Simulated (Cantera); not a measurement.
A Cantera script and what it prints.

```python
import numpy as np
import cantera as ct

gas_names = """
    AL ALH ALO ALOH ALO2 ALO2H AL2 AL2O AL2O2 H HALO HO2 H2 H2O H2O2 Mg MgH MgO MgOH MgO2H2 Mg2 O OH O2
    O3
""".split()
cond_names = """
    AL(cr) AL(L) AL2O3(a) AL2O3(L) H2O(s) H2O(L) Mg(cr) Mg(L) MgAL2O4(s) MgAL2O4(L) MgO(s) MgO(L)
    MgO2H2(s)
""".split()


def load(file, names, dense=False):
    # The tables refer to 1 bar. Condensed volumes are neglected.
    table = {s.name: s for s in ct.Species.list_from_file(file)}
    out = []
    for n in names:
        d = dict(table[n].input_data)
        d["thermo"] = dict(d["thermo"], **{"reference-pressure": 1e5})
        if dense:
            d["equation-of-state"] = {"model": "constant-volume", "density": "1e6 g/cm^3"}
        out.append(ct.Species.from_dict(d))
    return out


gas = ct.Solution(thermo="ideal-gas", species=load("nasa_gas.yaml", gas_names))
cond = {s.name: ct.Solution(thermo="fixed-stoichiometry", species=[s], name=s.name)
        for s in load("nasa_condensed.yaml", cond_names, dense=True)}
atoms = {
    'Al2O3': {'AL': 2, 'O': 3},
    'MgO': {'Mg': 1, 'O': 1},
    'H2': {'H': 2},
}
top_T = {}  # K; cautious upper limits of use, not melting points


def equilibrate(T, P, feed):
    n = {}
    for name, mol in feed.items():
        for a, k in atoms[name].items():
            n[a] = n.get(a, 0.0) + k * mol
    gas.TPX = T, P, n
    mass = sum(n.values()) * gas.mean_molecular_weight
    gas.equilibrate("TP")
    valid = [c for c in cond.values() if c.min_temp <= T <= top_T.get(c.name, c.max_temp)]
    mix = ct.Mixture([(gas, mass / gas.mean_molecular_weight)] + [(c, 0.0) for c in valid])
    mix.T, mix.P = T, P
    mix.equilibrate("TP", solver="vcs", rtol=1e-11, max_steps=5000)
    return mix


results = []
feed = {'Al2O3': 1, 'MgO': 0.43, 'H2': 0.65}  # mol
P = 20000  # Pa
for T in [998, 1098, 1198, 1298, 1398, 1498, 1598, 1698, 1798, 1898]:
    mix = equilibrate(T, P, feed)
    results.append((T, P, feed, dict(zip(mix.species_names, mix.species_moles))))

top = {s: max(r[3][s] / sum(r[3][g] for g in gas_names) for r in results) for s in gas_names}
cols = sorted((s for s in top if top[s] > 1e-05), key=lambda s: -top[s])[:5]
seen = [c for c in cond_names if any(r[3].get(c, 0) > 1e-12 for r in results)]
print("log10 of partial pressures in bar; condensed amounts in mol")
print(f"{'T/K':>10s}" + "".join(f"{s[:9]:>10s}" for s in cols + seen))
for T, P, feed, n in results:
    ng = sum(n[g] for g in gas_names)
    print(f"{T:10.4g}" + "".join(f"{np.log10(max(n[s] / ng * P / 1e5, 1e-99)):10.3f}" for s in cols)
          + "".join(f"{n.get(c, 0):10.4g}" for c in seen))
```

Result:

```
log10 of partial pressures in bar; condensed amounts in mol
       T/K        H2         H       H2O        Mg  AL2O3(a) MgAL2O4(s
       998    -0.699    -9.017    -9.987    -9.984      0.57      0.43
      1098    -0.699    -7.956    -8.757    -8.758      0.57      0.43
      1198    -0.699    -7.070    -7.739    -7.741      0.57      0.43
      1298    -0.699    -6.319    -6.882    -6.884      0.57      0.43
      1398    -0.699    -5.674    -6.152    -6.154      0.57      0.43
      1498    -0.699    -5.114    -5.522    -5.524      0.57      0.43
      1598    -0.699    -4.623    -4.975    -4.977      0.57      0.43
      1698    -0.699    -4.189    -4.495    -4.498    0.5701    0.4299
      1798    -0.700    -3.803    -4.072    -4.075    0.5703    0.4297
      1898    -0.701    -3.457    -3.696    -3.700    0.5707    0.4293
```

These are equilibrium values from Cantera (NASA tables, ideal gas, pure condensed phases), not measurements of a reactor. Mutual solubility and eutectic melting of coexisting phases are not modelled. Condensed phases not in the tables: alloys, solid solutions and most ternary compounds.
